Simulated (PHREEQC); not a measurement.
0.033 g of hydrous ferric oxide (600 m²/g; 0.2 weak and 0.005 strong sites per Fe, Dzombak-Morel constants, diffuse double layer) in 1 kg of water with 0.005 mol/kgw of an inert sodium salt and 0.0021 mmol/kgw MnCl2 and 0.00042 mmol/kgw CdCl2, at 25 °C; the pH is set by adding NaOH or the inert anion's acid. The system is closed to oxygen. The system is closed to CO2. No solid was allowed to form.

The series has 17 steps of pH, from 3 to 11.

Model: ion-association model, wateq4f.dat, run in PHREEQC.

Task: Near which pH is half of the Mn sorbed, and on which side is more sorbed?

Result: Near pH 7.5, with more sorbed at higher pH.

Task: Near which pH is half of the Cd sorbed, and on which side is more sorbed?

Result: Near pH 6.8, with more sorbed at higher pH.

Complexes and solids missing from the database can't appear. The oxide is taken as insoluble; below pH 4 it would dissolve.
